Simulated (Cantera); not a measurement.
**Reactions in the system H-N-O-Sr**

Source: NASA polynomial tables (part measured, part estimated), evaluated in Cantera. Values are per mole of reaction as written; species without (g) are pure solids or liquids, kept so even where they would boil at 1 bar.

Sr + 5 H(g) + NO2(g) ⇌ NH3(g) + Sr(OH)2

```csv
T (K),ΔH° (kJ),ΔS° (J/K),ΔG° (kJ),log10 K,condensed phases
598,-2150.7,-607.5,-1787.4,156.12,"Sr(s), Sr(OH)2(s)"
623,-2151.2,-608.3,-1772.2,148.59,"Sr(s), Sr(OH)2(s)"
648,-2151.5,-608.9,-1757.0,141.63,"Sr(s), Sr(OH)2(s)"
673,-2151.8,-609.3,-1741.8,135.18,"Sr(s), Sr(OH)2(s)"
698,-2152.0,-609.6,-1726.5,129.20,"Sr(s), Sr(OH)2(s)"
723,-2152.1,-609.7,-1711.3,123.63,"Sr(s), Sr(OH)2(s)"
748,-2152.1,-609.8,-1696.0,118.44,"Sr(s), Sr(OH)2(s)"
773,-2152.1,-609.7,-1680.8,113.58,"Sr(s), Sr(OH)2(s)"
798,-2130.7,-582.3,-1666.0,109.05,"Sr(s), Sr(OH)2(l)"
823,-2130.9,-582.6,-1651.4,104.81,"Sr(s), Sr(OH)2(l)"
848,-2130.3,-581.9,-1636.8,100.82,"Sr(s), Sr(OH)2(l)"
```
